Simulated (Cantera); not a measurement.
A perfectly stirred reactor is fed with C₂H₄ : O₂ : N₂ = 1 : 5.56 : 20.9 (molar parts), at 0.760 atm; it is adiabatic with a 350 K inlet, and is followed from long to short residence time, starting on the burning branch (τ in s: 0.26, 0.11, 0.045, 0.019, 0.0079, 0.0033, 0.0014, 0.00058, 0.00024, 0.0001, 4.3e-05, 1.8e-05).

Cantera simulation using GRI-Mech 3.0 (53 species, 325 reactions); the numbers are that mechanism's predictions, not measurements. GRI-Mech 3.0 was tuned for natural gas; its chemistry of ethylene as a main component is partial and can be far from experiment.

x: mole fraction; the columns are a selection and need not sum to one.

| τ (s) | T (K) | x C₂H₄ | x O₂ | x OH | x NO | x O | x HCN |
|---|---|---|---|---|---|---|---|
| 0.26 | 1721 | 3.59e-6 | 0.0931 | 0.000903 | 2.18e-5 | 0.000167 | 2.24e-9 |
| 0.11 | 1717 | 5.87e-6 | 0.0931 | 0.00117 | 1.85e-5 | 0.000286 | 2.76e-9 |
| 0.045 | 1709 | 9.61e-6 | 0.0931 | 0.00153 | 1.49e-5 | 0.000500 | 3.25e-9 |
| 0.019 | 1698 | … | 0.0933 | … | … | … | … |
| 0.0079 | 1679 | 2.50e-5 | 0.0936 | 0.00242 | 9.35e-6 | 0.00139 | 5.49e-9 |
| 0.0033 | 1650 | 4.21e-5 | 0.0943 | 0.00288 | 8.02e-6 | 0.00218 | 9.52e-9 |
| 0.0014 | 1607 | 7.50e-5 | 0.0956 | 0.00322 | 7.00e-6 | 0.00311 | 1.85e-8 |
| 0.00058 | 1542 | 0.000157 | 0.0986 | 0.00327 | 5.15e-6 | 0.00386 | 3.76e-8 |
| 0.00024 | 1436 | … | 0.106 | … | … | … | … |
| 0.00010 | 350 | 0.0364 | 0.202 | <1e-12 | <1e-12 | <1e-12 | <1e-12 |
| 4.3e-5 | 350 | 0.0364 | 0.202 | <1e-12 | <1e-12 | <1e-12 | <1e-12 |
| 1.8e-5 | 350 | 0.0364 | 0.202 | <1e-12 | <1e-12 | <1e-12 | <1e-12 |

What belongs in the gaps?


- 0.019, x C₂H₄: 1.54e-5
- 0.019, x OH: 0.00194
- 0.019, x NO: 1.17e-5
- 0.019, x O: 0.000844
- 0.019, x HCN: 3.90e-9
- 0.00024, x C₂H₄: 0.000495
- 0.00024, x OH: 0.00274
- 0.00024, x NO: 2.00e-6
- 0.00024, x O: 0.00311
- 0.00024, x HCN: 7.50e-8
